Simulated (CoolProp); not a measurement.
A single-stage vapour-compression cycle with the fluid: evaporating at 302.15 K (dew point), condensing at 355.15 K (bubble point), superheat 10 K, subcooling 8 K, compressor efficiency 0.75, no pressure losses. The same conditions are run with several fluids, on thermodynamics alone (safety and materials aside).

Model: reference Helmholtz-energy equation of state of each fluid (n-butane: Bücker 2006; 1,2-dichloroethane: Thol 2015; propyne: Polt 1992; the fluoroketone C6F12O (FK-5-1-12): McLinden 2015; R1234ze(Z): Akasaka 2019; R124: de Vries 1995), in CoolProp. The equations of Platzer and Polt are older, rougher fits.

| fluid | cooling COP | pressure ratio | discharge temperature (K) | refrigerating effect (kJ/kg) | volumetric capacity (kJ/m³) |
|---|---|---|---|---|---|
| n-butane | 3.47 | 3.84 | 363.8 | 258 | 1710 |
| 1,2-dichloroethane | 3.88 | 7.62 | 402.0 | 301 | 147 |
| propyne | 3.48 | 3.58 | 389.8 | 359 | 4040 |
| the fluoroketone C6F12O (FK-5-1-12) | 2.98 | 5.88 | 355.2 | 51.8 | 311 |
| R1234ze(Z) | 3.55 | 4.43 | 371.9 | 152 | 1460 |
| R124 | 3.27 | 3.81 | 367.3 | 97.9 | 2480 |

The compression ends wet for: the fluoroketone C6F12O (FK-5-1-12).
